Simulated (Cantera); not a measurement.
A freely propagating, adiabatic, planar premixed flame of C2H4 : O2 : N2 = 1 : 2.73 : 9.82 (molar parts), equivalence ratio 1.1, unburnt at 525 K and 1.00 atm; mixture-averaged transport, grid criteria slope 0.08 and curve 0.16, no radiation.

Computed with Cantera and GRI-Mech 3.0 (53 species, 325 reactions). GRI-Mech 3.0 was tuned for natural gas; its chemistry of ethylene as a main component is partial and can be far from experiment. Burning velocities carry a grid error of a few per cent, more on coarse grids.

Question: Predict: laminar burning velocity; thermal thickness; peak x(HCN); peak x(CH3); peak x(C2H6).

Answer: 
```
Item                        Result
------------------------  --------
laminar burning velocity  229 cm/s
thermal thickness         0.218 mm
peak x(HCN)                6.59e-6
peak x(CH3)                0.00139
peak x(C2H6)              0.000371
```
